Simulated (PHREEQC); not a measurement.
0.34 g of hydrous ferric oxide (600 m²/g; 0.2 weak and 0.005 strong sites per Fe, Dzombak-Morel constants, diffuse double layer) in 1 kg of water with 0.05 mol/kgw of an inert sodium salt and 1.2 mmol/kgw MgCl2, at 25 °C; the pH is set by adding NaOH or the inert anion's acid. O2 is buffered at 0.21 atm. The system is closed to CO2. Nothing may precipitate in this run.

The numbers come from PHREEQC with the ion-association model, wateq4f.dat.

| pH | Mg sorbed (%) | surface charge σ (C/m²) | surface potential ψ (mV) |
|---|---|---|---|
| 3 | 0.0 | 0.358 | 167 |
| 3.67 | 0.0 | 0.326 | 163 |
| 4.33 | 0.0 | 0.262 | 152 |
| 5 | 0.0 | 0.184 | 134 |
| 5.67 | 0.0 | 0.117 | 111 |
| 6.33 | 0.0 | 0.069 | 85 |
| 7 | 0.8 | 0.036 | 56 |
| 7.67 | 7.3 | 0.019 | 33 |
| 8.33 | 20.5 | 0.015 | 28 |
| 9 | 29.6 | 0.014 | 26 |
| 9.67 | 32.8 | 0.014 | 25 |
| 10.33 | 33.6 | 0.014 | 25 |
| 11 | 33.7 | 0.013 | 23 |

Along this series the solution becomes supersaturated in solids that the run did not let form, among them Brucite. The oxide is taken as insoluble; below pH 4 it would dissolve.
